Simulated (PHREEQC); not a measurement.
PHREEQC input (ion-association model, wateq4f.dat):

```
SOLUTION_SPECIES
  PO4-3 + 3H+ = H3PO4  # constants of phreeqc.dat
    -log_k 21.721
    -delta_h -10.1 kJ
SOLUTION 1
  temp 20
  units mol/kgw
  pH 7 charge
  S(6) 0.0445
  Si 3.2e-07
  P 0.013
  K 0.013
END
```

Output (species under 1e-10 mol/kgw left out):

```
Initial solution 1.

-----------------------------Solution composition------------------------------

	Elements           Molality       Moles

	K                 1.300e-02   1.300e-02
	P                 1.300e-02   1.300e-02
	S(6)              4.450e-02   4.450e-02
	Si                3.200e-07   3.200e-07

----------------------------Description of solution----------------------------

                                       pH  =   1.381      Charge balance
                                       pe  =   4.000
                        Activity of water  =   0.998
                 Ionic strength (mol/kgw)  =   7.758e-02
                       Mass of water (kg)  =   1.000e+00
                 Total alkalinity (eq/kg)  =  -8.900e-02
                       Temperature (°C)  =  20.00
                  Electrical balance (eq)  =  -6.939e-18
 Percent error, 100*(Cat-|An|)/(Cat+|An|)  =  -0.00
                               Iterations  =  11
                                  Total H  = 1.111274e+02
                                  Total O  = 5.573622e+01

----------------------------Distribution of species----------------------------

                                               Log       Log       Log    mole V
   Species          Molality    Activity  Molality  Activity     Gamma  cm³/mol

   H+              4.970e-02   4.159e-02    -1.304    -1.381    -0.077      0.00
   H2O             5.551e+01   9.980e-01     1.744    -0.001     0.000     18.05
K             1.300e-02
   K+              1.251e-02   9.809e-03    -1.903    -2.008    -0.106     (0)
   KSO4-           4.908e-04   3.949e-04    -3.309    -3.403    -0.094     (0)
P             1.300e-02
   H3PO4           1.066e-02   1.085e-02    -1.972    -1.964     0.008     (0)
   H2PO4-          2.340e-03   1.883e-03    -2.631    -2.725    -0.094     (0)
   HPO4-2          6.658e-09   2.732e-09    -8.177    -8.564    -0.387     (0)
S(6)          4.450e-02
   HSO4-           2.864e-02   2.276e-02    -1.543    -1.643    -0.100     (0)
   SO4-2           1.537e-02   6.262e-03    -1.813    -2.203    -0.390     (0)
   KSO4-           4.908e-04   3.949e-04    -3.309    -3.403    -0.094     (0)
Si            3.200e-07
   H4SiO4          3.200e-07   3.258e-07    -6.495    -6.487     0.008     (0)

------------------------------Saturation indices-------------------------------

  Phase               SI** log IAP   log K(293 K,   1 atm)

  Chalcedony       -2.87     -6.49   -3.61  SiO2
  Cristobalite     -2.83     -6.49   -3.66  SiO2
  H2(g)           -10.76    -13.89   -3.13  H2
  H2O(g)           -1.64     -0.00    1.64  H2O
  O2(g)           -63.39    -66.24   -2.85  O2
  Quartz           -2.43     -6.49   -4.06  SiO2
  Silicagel        -3.41     -6.49   -3.07  SiO2
  SiO2(a)          -3.73     -6.49   -2.75  SiO2

**For a gas, SI = log10(fugacity). Fugacity = pressure * phi / 1 atm.
  For ideal gases, phi = 1.
```

No solid was allowed to form. H3PO4, which wateq4f.dat lacks, is added to it with the constant of phreeqc.dat. Rows of some solids may be left out of the saturation table. The pe isn't typed and stays at its default of 4, so the indices of metals, sulfur and redox gases mean little.
